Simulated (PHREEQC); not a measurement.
Part of a PHREEQC output (ion-association model, wateq4f.dat) (species under 1e-09 mol/kgw left out):

```
Initial solution 1.

-----------------------------Solution composition------------------------------

	Elements           Molality       Moles

	Cl                8.500e-02   8.500e-02
	Cu(2)             2.800e-02   2.800e-02
	K                 8.500e-02   8.500e-02
	S(6)              2.800e-02   2.800e-02

----------------------------Description of solution----------------------------

                                       pH  =   4.332      Charge balance
                                       pe  =   4.000
                        Activity of water  =   0.996
                 Ionic strength (mol/kgw)  =   1.475e-01
                       Mass of water (kg)  =   1.000e+00
                 Total alkalinity (eq/kg)  =   2.385e-14
                       Temperature (°C)  =  70.00
                  Electrical balance (eq)  =  -8.471e-12
 Percent error, 100*(Cat-|An|)/(Cat+|An|)  =  -0.00
                               Iterations  =   7
                                  Total H  = 1.110127e+02
                                  Total O  = 5.561837e+01

----------------------------Distribution of species----------------------------

                                               Log       Log       Log    mole V
   Species          Molality    Activity  Molality  Activity     Gamma  cm³/mol

   H+              5.844e-05   4.651e-05    -4.233    -4.332    -0.099      0.00
   OH-             4.639e-09   3.302e-09    -8.334    -8.481    -0.148     (0)
   H2O             5.551e+01   9.965e-01     1.744    -0.002     0.000     18.43
Cl            8.500e-02
   Cl-             7.777e-02   5.564e-02    -1.109    -1.255    -0.145     (0)
   CuCl+           6.796e-03   4.908e-03    -2.168    -2.309    -0.141     (0)
   CuCl2           2.164e-04   2.239e-04    -3.665    -3.650     0.015     (0)
   CuCl3-          1.223e-07   8.836e-08    -6.912    -7.054    -0.141     (0)
Cu(2)         2.800e-02
   Cu+2            1.469e-02   4.831e-03    -1.833    -2.316    -0.483     (0)
   CuCl+           6.796e-03   4.908e-03    -2.168    -2.309    -0.141     (0)
   CuSO4           6.143e-03   6.355e-03    -2.212    -2.197     0.015     (0)
   CuCl2           2.164e-04   2.239e-04    -3.665    -3.650     0.015     (0)
   Cu2(OH)2+2      7.543e-05   2.274e-05    -4.122    -4.643    -0.521     (0)
   CuOH+           1.433e-06   1.035e-06    -5.844    -5.985    -0.141     (0)
   CuCl3-          1.223e-07   8.836e-08    -6.912    -7.054    -0.141     (0)
   Cu(OH)2         4.478e-08   4.633e-08    -7.349    -7.334     0.015     (0)
K             8.500e-02
   K+              7.978e-02   5.708e-02    -1.098    -1.243    -0.145     (0)
   KSO4-           5.219e-03   3.902e-03    -2.282    -2.409    -0.126     (0)
S(6)          2.800e-02
   SO4-2           1.654e-02   4.918e-03    -1.781    -2.308    -0.527     (0)
   CuSO4           6.143e-03   6.355e-03    -2.212    -2.197     0.015     (0)
   KSO4-           5.219e-03   3.902e-03    -2.282    -2.409    -0.126     (0)
   HSO4-           9.395e-05   6.876e-05    -4.027    -4.163    -0.136     (0)

------------------------------Saturation indices-------------------------------

  Phase               SI** log IAP   log K(343 K,   1 atm)

  Antlerite        -0.22      8.07    8.29  Cu3(OH)4SO4
  Atacamite         1.56      7.11    5.54  Cu2(OH)3Cl
  Brochantite      -0.93     14.41   15.34  Cu4(OH)6SO4
  Chalcanthite     -2.13     -4.63   -2.50  CuSO4:5H2O
  Cu(OH)2          -0.83      6.35    7.17  Cu(OH)2
  CuOCuSO4         -6.39      1.72    8.11  CuO:CuSO4
  CuSO4            -5.89     -4.62    1.27  CuSO4
  H2(g)           -16.66    -19.98   -3.32  H2
  H2O(g)           -0.50     -0.00    0.50  H2O
  Langite           1.43     14.41   12.98  Cu4(OH)6SO4:H2O
  Melanothallite   -7.37     -4.83    2.55  CuCl2
  O2(g)           -36.71    -39.80   -3.09  O2
  Tenorite          0.19      6.35    6.16  CuO

**For a gas, SI = log10(fugacity). Fugacity = pressure * phi / 1 atm.
  For ideal gases, phi = 1.
```

Question: What share of the S does its main species hold, and what mean charge does dissolved S carry?

Answer: SO4-2 holds 59 % of the S; over all its species the charge per S is -1.37.

No solid was allowed to form. The solution is supersaturated, for example in Atacamite, Tenorite (slow to form), so a real one may precipitate; this is no full list. Away from 25 °C the constants follow the database's enthalpies or fits; those with neither stay at their 25 °C values. Rows of some solids may be left out of the saturation table. The pe isn't typed and stays at its default of 4, so the indices of metals, sulfur and redox gases mean little. Solids whose constants lack an enthalpy keep their 25 °C log K in the table.
